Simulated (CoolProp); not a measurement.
A single-stage vapour-compression cycle with R1123: evaporating at 225.15 K (dew point), condensing at 270.15 K (bubble point), superheat 8 K, subcooling 2 K, compressor efficiency 0.65, no pressure losses. Each further row changes one setting.

Computed with CoolProp (reference Helmholtz-energy equation of state, Akasaka 2020).

```tsv
case	cooling COP	pressure ratio	discharge temperature (K)	refrigerating effect (kJ/kg)	volumetric capacity (kJ/m³)
as stated	2.62	5.18	318.4	163	1390
evaporating temperature 230.15 K	3.09	…	…	166	…
condensing temperature 265.15 K	3.04	…	310.2	170	1450
subcooling 7 K	…	5.18	318.4	170	1450
superheat 18 K	2.62	5.18	329.7	170	…
compressor efficiency 0.55	…	5.18	…	163	1390
```

Q: What belongs in the gaps?

A: 
- evaporating temperature 230.15 K, pressure ratio: 4.16
- evaporating temperature 230.15 K, discharge temperature (K): 312.6
- evaporating temperature 230.15 K, volumetric capacity (kJ/m³): 1740
- condensing temperature 265.15 K, pressure ratio: 4.45
- subcooling 7 K, cooling COP: 2.74
- superheat 18 K, volumetric capacity (kJ/m³): 1380
- compressor efficiency 0.55, cooling COP: 2.22
- compressor efficiency 0.55, discharge temperature (K): 330.1
